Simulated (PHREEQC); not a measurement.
Part of a PHREEQC output (ion-association model, phreeqc.dat) (species under 1e-09 mol/kgw left out):

```
Initial solution 1.

-----------------------------Solution composition------------------------------

	Elements           Molality       Moles

	K                 9.000e-04   9.000e-04
	P                 4.500e-04   4.500e-04

----------------------------Description of solution----------------------------

                                       pH  =   8.883      Charge balance
                                       pe  =   4.000
    Specific Conductance (µS/cm,  25°C)  = 109
                        Density (g/cm³)  =   0.99711
                               Volume (L)  =   1.00298
                        Activity of water  =   1.000
                 Ionic strength (mol/kgw)  =   1.341e-03
                       Mass of water (kg)  =   1.000e+00
                 Total alkalinity (eq/kg)  =   4.500e-04
                       Temperature (°C)  =  25.00
                  Electrical balance (eq)  =  -1.589e-12
 Percent error, 100*(Cat-|An|)/(Cat+|An|)  =  -0.00
                               Iterations  =   7
                                  Total H  = 1.110129e+02
                                  Total O  = 5.550802e+01

----------------------------Distribution of species----------------------------

                                               Log       Log       Log    mole V
   Species          Molality    Activity  Molality  Activity     Gamma  cm³/mol

   OH-             8.051e-06   7.726e-06    -5.094    -5.112    -0.018     -4.10
   H+              1.362e-09   1.310e-09    -8.866    -8.883    -0.017      0.00
   H2O             5.551e+01   1.000e+00     1.744    -0.000     0.000     18.07
K             9.000e-04
   K+              8.993e-04   8.630e-04    -3.046    -3.064    -0.018      9.01
   KHPO4-          6.568e-07   6.308e-07    -6.183    -6.200    -0.018     38.12
P             4.500e-04
   HPO4-2          4.409e-04   3.749e-04    -3.356    -3.426    -0.070      6.73
   H2PO4-          8.236e-06   7.910e-06    -5.084    -5.102    -0.018     33.21
   KHPO4-          6.568e-07   6.308e-07    -6.183    -6.200    -0.018     38.12
   PO4-3           1.866e-07   1.290e-07    -6.729    -6.889    -0.160    -23.20

------------------------------Saturation indices-------------------------------

  Phase               SI** log IAP   log K(298 K,   1 atm)

  H2(g)           -25.81    -28.92   -3.10  H2
  H2O(g)           -1.50     -0.00    1.50  H2O
  O2(g)           -31.66    -34.55   -2.89  O2

**For a gas, SI = log10(fugacity). Fugacity = pressure * phi / 1 atm.
  For ideal gases, phi = 1.
```

Q: What share of the P does its main species hold, and what mean charge does dissolved P carry?

A: HPO4-2 holds 98 % of the P; over all its species the charge per P is -1.98.

This is a speciation only: nothing precipitates in the calculation. Species that the database lacks are ignored. Rows of some solids may be left out of the saturation table. The pe isn't typed and stays at its default of 4, so the indices of metals, sulfur and redox gases mean little.
